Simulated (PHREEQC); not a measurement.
Part of a PHREEQC output (ion-association model, wateq4f.dat) (species under 1e-09 mol/kgw left out):

```
Initial solution 1.

-----------------------------Solution composition------------------------------

	Elements           Molality       Moles

	Ca                2.000e-01   2.000e-01
	Cl                4.002e-01   4.002e-01
	Na                2.200e-02   2.200e-02
	Se(4)             1.100e-02   1.100e-02

----------------------------Description of solution----------------------------

                                       pH  =   9.390      Charge balance
                                       pe  =   4.000
                        Activity of water  =   0.989
                 Ionic strength (mol/kgw)  =   6.324e-01
                       Mass of water (kg)  =   1.000e+00
                 Total alkalinity (eq/kg)  =  -2.100e-04
                       Temperature (°C)  =  55.00
                  Electrical balance (eq)  =  -3.664e-12
 Percent error, 100*(Cat-|An|)/(Cat+|An|)  =  -0.00
                               Iterations  =   7
                                  Total H  = 1.110133e+02
                                  Total O  = 5.553953e+01

----------------------------Distribution of species----------------------------

                                               Log       Log       Log    mole V
   Species          Molality    Activity  Molality  Activity     Gamma  cm³/mol

   OH-             2.868e-04   1.717e-04    -3.542    -3.765    -0.223     (0)
   H2O             5.551e+01   9.892e-01     1.744    -0.005     0.000     18.28
Ca            2.000e-01
   Ca+2            2.000e-01   4.642e-02    -0.699    -1.333    -0.634     (0)
   CaOH+           2.742e-05   1.872e-05    -4.562    -4.728    -0.166     (0)
Cl            4.002e-01
   Cl-             4.002e-01   2.449e-01    -0.398    -0.611    -0.213     (0)
Na            2.200e-02
   Na+             2.200e-02   1.519e-02    -1.658    -1.819    -0.161     (0)
Se(4)         1.100e-02
   SeO3-2          1.048e-02   2.972e-03    -1.980    -2.527    -0.547     (0)
   HSeO3-          5.242e-04   3.826e-04    -3.280    -3.417    -0.137     (0)

------------------------------Saturation indices-------------------------------

  Phase               SI** log IAP   log K(328 K,   1 atm)

  CaSeO3            1.74     -3.86   -5.60  CaSeO3
  H2(g)           -26.78    -30.05   -3.27  H2
  H2O(g)           -0.81     -0.00    0.80  H2O
  Halite           -4.07     -2.43    1.64  NaCl
  O2(g)           -20.45    -23.50   -3.05  O2
  Portlandite      -3.28     17.44   20.72  Ca(OH)2
  SeO2            -12.92    -21.30   -8.38  SeO2

**For a gas, SI = log10(fugacity). Fugacity = pressure * phi / 1 atm.
  For ideal gases, phi = 1.
```

Task: What share of the Se does its main species hold, and what mean charge does dissolved Se carry?

Result: SeO3-2 holds 95 % of the Se; over all its species the charge per Se is -1.95.

Precipitation was switched off in this run. At this temperature some constants are extrapolated from 25 °C, and those without enthalpy data are left unchanged. Rows of some solids may be left out of the saturation table. The pe isn't typed and stays at its default of 4, so the indices of metals, sulfur and redox gases mean little. Solids whose constants lack an enthalpy keep their 25 °C log K in the table.
